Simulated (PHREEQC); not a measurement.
Part of a PHREEQC output (ion-association model, wateq4f.dat) (species under 1e-09 mol/kgw left out):

```
Initial solution 1.

-----------------------------Solution composition------------------------------

	Elements           Molality       Moles

	C(4)              4.800e-03   4.800e-03
	N(-3)             1.700e-03   1.700e-03

----------------------------Description of solution----------------------------

                                       pH  =   6.071      Charge balance
                                       pe  =   4.000
                        Activity of water  =   1.000
                 Ionic strength (mol/kgw)  =   1.700e-03
                       Mass of water (kg)  =   1.000e+00
                 Total alkalinity (eq/kg)  =   1.700e-03
                       Total CO2 (mol/kg)  =   4.800e-03
                       Temperature (°C)  =  25.00
                  Electrical balance (eq)  =   6.800e-15
 Percent error, 100*(Cat-|An|)/(Cat+|An|)  =   0.00
                               Iterations  =   6
                                  Total H  = 1.110209e+02
                                  Total O  = 5.551752e+01

----------------------------Distribution of species----------------------------

                                               Log       Log       Log    mole V
   Species          Molality    Activity  Molality  Activity     Gamma  cm³/mol

   H+              8.865e-07   8.490e-07    -6.052    -6.071    -0.019      0.00
   OH-             1.235e-08   1.179e-08    -7.908    -7.928    -0.020     (0)
   H2O             5.551e+01   9.999e-01     1.744    -0.000     0.000     18.07
C(4)          4.800e-03
   CO2             3.100e-03   3.102e-03    -2.509    -2.508     0.000     (0)
   HCO3-           1.700e-03   1.625e-03    -2.770    -2.789    -0.020     (0)
   CO3-2           1.075e-07   8.974e-08    -6.969    -7.047    -0.078     (0)
N(-3)         1.700e-03
   NH4+            1.699e-03   1.623e-03    -2.770    -2.790    -0.020     (0)
   NH3             1.089e-06   1.089e-06    -5.963    -5.963     0.000     (0)

------------------------------Saturation indices-------------------------------

  Phase               SI** log IAP   log K(298 K,   1 atm)

  CO2(g)           -1.04     -2.51   -1.47  CO2
  H2(g)           -20.14    -23.29   -3.15  H2
  H2O(g)           -1.51     -0.00    1.51  H2O
  NH3(g)           -7.73     -5.96    1.77  NH3
  O2(g)           -42.90    -45.80   -2.89  O2

**For a gas, SI = log10(fugacity). Fugacity = pressure * phi / 1 atm.
  For ideal gases, phi = 1.
```

What share of the C does its main species hold, and what mean charge does dissolved C carry?

CO2 holds 65 % of the C; over all its species the charge per C is -0.35.

Precipitation was switched off in this run. Species that the database lacks are ignored. Rows of some solids may be left out of the saturation table. The pe isn't typed and stays at its default of 4, so the indices of metals, sulfur and redox gases mean little.
